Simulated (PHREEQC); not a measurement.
PHREEQC input (ion-association model, phreeqc.dat):

```
SOLUTION 1
  temp 5
  units mol/kgw
  pH 7 charge
  F 0.243
  K 0.013
END
```

Output (species under 1e-12 mol/kgw left out):

```
Initial solution 1.

-----------------------------Solution composition------------------------------

	Elements           Molality       Moles

	F                 2.430e-01   2.430e-01
	K                 1.300e-02   1.300e-02

----------------------------Description of solution----------------------------

                                       pH  =   1.878      Charge balance
                                       pe  =   4.000
    Specific Conductance (µS/cm,   5°C)  = 3769
                        Density (g/cm³)  =   1.00272
                               Volume (L)  =   1.00263
                        Activity of water  =   0.996
                 Ionic strength (mol/kgw)  =   2.803e-02
                       Mass of water (kg)  =   1.000e+00
                 Total alkalinity (eq/kg)  =  -2.300e-01
                       Temperature (°C)  =   5.00
                  Electrical balance (eq)  =  -1.568e-10
 Percent error, 100*(Cat-|An|)/(Cat+|An|)  =  -0.00
                               Iterations  =   8
                                  Total H  = 1.112424e+02
                                  Total O  = 5.550622e+01

----------------------------Distribution of species----------------------------

                                               Log       Log       Log    mole V
   Species          Molality    Activity  Molality  Activity     Gamma  cm³/mol

   H+              1.503e-02   1.323e-02    -1.823    -1.878    -0.056      0.00
   H2O             5.551e+01   9.956e-01     1.744    -0.002     0.000     18.02
F             2.430e-01
   HF              2.041e-01   2.054e-01    -0.690    -0.687     0.003     11.23
   F-              1.714e-02   1.460e-02    -1.766    -1.836    -0.070     -1.82
   HF2-            1.090e-02   9.346e-03    -1.963    -2.029    -0.067     20.68
K             1.300e-02
   K+              1.300e-02   1.109e-02    -1.886    -1.955    -0.069      8.20

------------------------------Saturation indices-------------------------------

  Phase               SI** log IAP   log K(278 K,   1 atm)

  H2(g)           -11.78    -14.81   -3.03  H2
  H2O(g)           -2.06     -0.00    2.06  H2O
  O2(g)           -66.96    -69.67   -2.71  O2

**For a gas, SI = log10(fugacity). Fugacity = pressure * phi / 1 atm.
  For ideal gases, phi = 1.
```

This is a speciation only: nothing precipitates in the calculation. Constants without temperature data keep their 25 °C values here. Rows of some solids may be left out of the saturation table. The pe isn't typed and stays at its default of 4, so the indices of metals, sulfur and redox gases mean little. The printed conductance leaves out ions that have no diffusion coefficient in the database. Solids whose constants lack an enthalpy keep their 25 °C log K in the table.
